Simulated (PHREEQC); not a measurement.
PHREEQC input (ion-association model, wateq4f.dat):

```
SOLUTION 1
  temp 20
  units mmol/kgw
  pH 7 charge
  N(-3) 1
  C(4) 0.035
  K 0.07
END
```

Output (species under 1e-10 mol/kgw left out):

```
Initial solution 1.

-----------------------------Solution composition------------------------------

	Elements           Molality       Moles

	C(4)              3.500e-05   3.500e-05
	K                 7.000e-05   7.000e-05
	N(-3)             1.000e-03   1.000e-03

----------------------------Description of solution----------------------------

                                       pH  =  10.290      Charge balance
                                       pe  =   4.000
                        Activity of water  =   1.000
                 Ionic strength (mol/kgw)  =   2.020e-04
                       Mass of water (kg)  =   1.000e+00
                 Total alkalinity (eq/kg)  =   1.070e-03
                       Total CO2 (mol/kg)  =   3.500e-05
                       Temperature (°C)  =  20.00
                  Electrical balance (eq)  =  -5.475e-18
 Percent error, 100*(Cat-|An|)/(Cat+|An|)  =  -0.00
                               Iterations  =   9
                                  Total H  = 1.110157e+02
                                  Total O  = 5.550646e+01

----------------------------Distribution of species----------------------------

                                               Log       Log       Log    mole V
   Species          Molality    Activity  Molality  Activity     Gamma  cm³/mol

   OH-             1.346e-04   1.324e-04    -3.871    -3.878    -0.007     (0)
   H2O             5.551e+01   1.000e+00     1.744    -0.000     0.000     18.05
C(4)          3.500e-05
   HCO3-           1.879e-05   1.849e-05    -4.726    -4.733    -0.007     (0)
   CO3-2           1.620e-05   1.519e-05    -4.790    -4.818    -0.028     (0)
   CO2             2.284e-09   2.284e-09    -8.641    -8.641     0.000     (0)
K             7.000e-05
   K+              7.000e-05   6.887e-05    -4.155    -4.162    -0.007     (0)
N(-3)         1.000e-03
   NH3             8.842e-04   8.842e-04    -3.053    -3.053     0.000     (0)
   NH4+            1.158e-04   1.139e-04    -3.936    -3.943    -0.007     (0)

------------------------------Saturation indices-------------------------------

  Phase               SI** log IAP   log K(293 K,   1 atm)

  CO2(g)           -7.23     -8.64   -1.41  CO2
  H2(g)           -28.58    -31.71   -3.13  H2
  H2O(g)           -1.64     -0.00    1.64  H2O
  NH3(g)           -4.93     -3.05    1.87  NH3
  O2(g)           -27.75    -30.60   -2.85  O2

**For a gas, SI = log10(fugacity). Fugacity = pressure * phi / 1 atm.
  For ideal gases, phi = 1.
```

Precipitation was switched off in this run. Species that the database lacks are ignored. Rows of some solids may be left out of the saturation table. The pe isn't typed and stays at its default of 4, so the indices of metals, sulfur and redox gases mean little.
